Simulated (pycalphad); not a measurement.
**Effect of Si content in Mg-Cu-Al-Si**

Computed with pycalphad from the COST 507 light-alloy database (1999), at 1 atm. These are 1990s assessments: newer ones move some temperatures and phases. The system is extrapolated from its subsystems; higher-order compounds may be missing. Phase fractions are per mole of atoms.

One of these alloys has its liquidus at 812 °C, its solidus at 527 °C, and holds HCP_A3 0.78, MG2SI 0.20, LAVES_C15 0.03 at 477 °C. Which?
(A) Mg-1.04Cu-1.27Al-6.64Si (at.%)
(B) Mg-1.04Cu-1.27Al-2.21Si (at.%)
(C) Mg-1.04Cu-1.27Al-4.43Si (at.%)
(D) Mg-1.04Cu-1.27Al-17.72Si (at.%)

A, Mg-1.04Cu-1.27Al-6.64Si (at.%). The others: Mg-1.04Cu-1.27Al-2.21Si (at.%), liquidus 674, solidus 519; Mg-1.04Cu-1.27Al-4.43Si (at.%), liquidus 755, solidus 519; Mg-1.04Cu-1.27Al-17.72Si (at.%), liquidus 985, solidus 521

Database names, with the compositions (at.%) that they take in these runs: MG2SI: Mg 67 Si 33; LAVES_C15: Cu 38-41 Mg 33 Al 25-29. HCP_A3 is hcp.
